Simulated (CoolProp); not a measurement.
Vapour-liquid equilibrium of R134a (1) + CF3OCH3 (HFE-143m) (2) at 302.5 K; x and y are mole fractions of (1).

Computed with CoolProp (multi-fluid Helmholtz-energy mixture model, Tillner-Roth 1994 and Akasaka 2012; pair parameters Bell 2016).

### Question
Give the bubble pressure and the first vapour's composition at x = 0.05, 0.65, 0.875. Is there an azeotrope?

### Answer
x = 0.05: 658.4 kPa, y = 0.059; x = 0.65: 728.1 kPa, y = 0.673; x = 0.875: 746.8 kPa, y = 0.884. No azeotrope shows between x = 0.05 and 0.95.

Pair parameters are fitted to limited data, so mixtures are less certain than the pure fluids.
